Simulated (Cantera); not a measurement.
A Cantera script and what it prints.

```python
import numpy as np
import cantera as ct

gas_names = """
    C2H2,acetylene O3 K OH
""".split()
cond_names = """
    K2CO3(s) K2CO3(L)
""".split()


def load(file, names, dense=False):
    # The tables refer to 1 bar. Condensed volumes are neglected.
    table = {s.name: s for s in ct.Species.list_from_file(file)}
    out = []
    for n in names:
        d = dict(table[n].input_data)
        d["thermo"] = dict(d["thermo"], **{"reference-pressure": 1e5})
        if dense:
            d["equation-of-state"] = {"model": "constant-volume", "density": "1e6 g/cm^3"}
        out.append(ct.Species.from_dict(d))
    return out


species = {s.name: s for s in load("nasa_gas.yaml", gas_names) + load("nasa_condensed.yaml", cond_names)}
# Each term lists the table entries of one substance; the one whose range holds T is used.
reactions = {
    '3 C2H2(g) + 8 O3(g) + 12 K(g) = 6 OH(g) + 6 K2CO3':
        [(-3, ['C2H2,acetylene']), (-8, ['O3']), (-12, ['K']), (6, ['OH']), (6, ['K2CO3(s)', 'K2CO3(L)'])],
}


def pick(names, T):
    return next(species[n] for n in names if species[n].thermo.min_temp <= T <= species[n].thermo.max_temp)


results = []
for label, terms in reactions.items():
    print(label)
    print("     T/K   dH/kJ  dS/(J/K)   dG/kJ   log10 K")
    for T in [300, 848, 948, 1048, 1148, 1248, 1348, 1448, 1548, 1648, 1748]:
        used = [(nu, pick(names, T)) for nu, names in terms]
        dH = sum(nu * s.thermo.h(T) for nu, s in used) / 1e6
        dS = sum(nu * s.thermo.s(T) for nu, s in used) / 1e3
        dG = dH - T * dS / 1e3
        logK = -dG * 1e6 / (ct.gas_constant * T * np.log(10))
        results.append((label, T, dH, dS, dG, logK, [s.name for _, s in used]))
        print(f"{T:8g} {dH:8.1f} {dS:8.1f} {dG:8.1f} {logK:8.2f}")
```

Output:

```
3 C2H2(g) + 8 O3(g) + 12 K(g) = 6 OH(g) + 6 K2CO3
     T/K   dH/kJ  dS/(J/K)   dG/kJ   log10 K
     300  -9551.7  -2402.2  -8831.1  1537.59
     848  -9414.3  -2157.1  -7585.1   467.21
     948  -9377.2  -2115.9  -7371.4   406.16
    1048  -9335.6  -2074.1  -7161.9   356.96
    1148  -9288.4  -2031.1  -6956.6   316.52
    1248  -9070.0  -1846.0  -6766.2   283.19
    1348  -9017.2  -1805.3  -6583.6   255.11
    1448  -8965.4  -1768.2  -6405.0   231.05
    1548  -8914.8  -1734.4  -6229.9   210.21
    1648  -8865.6  -1703.6  -6058.0   192.01
    1748  -8817.9  -1675.6  -5889.1   175.98
```

Source: NASA polynomial tables (part measured, part estimated), evaluated in Cantera. Condensed species are held in their standard states even where they would react or evaporate.
